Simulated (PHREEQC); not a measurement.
Part of a PHREEQC output (ion-association model, wateq4f.dat) (species under 1e-09 mol/kgw left out):

```
Initial solution 1.

-----------------------------Solution composition------------------------------

	Elements           Molality       Moles

	Cl                5.600e-04   5.600e-04
	Mn(2)             2.800e-04   2.800e-04
	Na                5.500e-02   5.500e-02

----------------------------Description of solution----------------------------

                                       pH  =  12.640      Charge balance
                                       pe  =   4.000
                        Activity of water  =   0.998
                 Ionic strength (mol/kgw)  =   5.502e-02
                       Mass of water (kg)  =   1.000e+00
                 Total alkalinity (eq/kg)  =   5.500e-02
                       Temperature (°C)  =  25.00
                  Electrical balance (eq)  =  -2.776e-17
 Percent error, 100*(Cat-|An|)/(Cat+|An|)  =  -0.00
                               Iterations  =  11
                                  Total H  = 1.110674e+02
                                  Total O  = 5.556122e+01

----------------------------Distribution of species----------------------------

                                               Log       Log       Log    mole V
   Species          Molality    Activity  Molality  Activity     Gamma  cm³/mol

   OH-             5.421e-02   4.363e-02    -1.266    -1.360    -0.094     (0)
   H2O             5.551e+01   9.981e-01     1.744    -0.001     0.000     18.07
Cl            5.600e-04
   Cl-             5.600e-04   4.516e-04    -3.252    -3.345    -0.093     (0)
Mn(2)         2.800e-04
   Mn(OH)3-        2.577e-04   2.112e-04    -3.589    -3.675    -0.086     (0)
   MnOH+           2.200e-05   1.803e-05    -4.658    -4.744    -0.086     (0)
   Mn+2            3.419e-07   1.609e-07    -6.466    -6.793    -0.327     (0)
Na            5.500e-02
   Na+             5.500e-02   4.498e-02    -1.260    -1.347    -0.087     (0)

------------------------------Saturation indices-------------------------------

  Phase               SI** log IAP   log K(298 K,   1 atm)

  Birnessite        8.16     51.77   43.60  MnO2
  H2(g)           -33.28    -36.43   -3.15  H2
  H2O(g)           -1.51     -0.00    1.51  H2O
  Halite           -6.27     -4.69    1.58  NaCl
  Hausmannite      27.71     88.74   61.03  Mn3O4
  Manganite         9.79     35.13   25.34  MnOOH
  MnCl2:4H2O      -16.20    -13.49    2.71  MnCl2:4H2O
  Nsutite           9.20     51.77   42.56  MnO2
  O2(g)           -16.63    -19.52   -2.89  O2
  Pyrochroite       3.29     18.49   15.20  Mn(OH)2
  Pyrolusite       10.39     51.77   41.38  MnO2

**For a gas, SI = log10(fugacity). Fugacity = pressure * phi / 1 atm.
  For ideal gases, phi = 1.
```

### Question
What share of the Mn does its main species hold, and what mean charge does dissolved Mn carry?

### Answer
Mn(OH)3- holds 92 % of the Mn; over all its species the charge per Mn is -0.84.

No solid was allowed to form. Saturation is exceeded, for instance for Pyrochroite; the values hold only as long as no solid forms. Rows of some solids may be left out of the saturation table. The pe isn't typed and stays at its default of 4, so the indices of metals, sulfur and redox gases mean little.
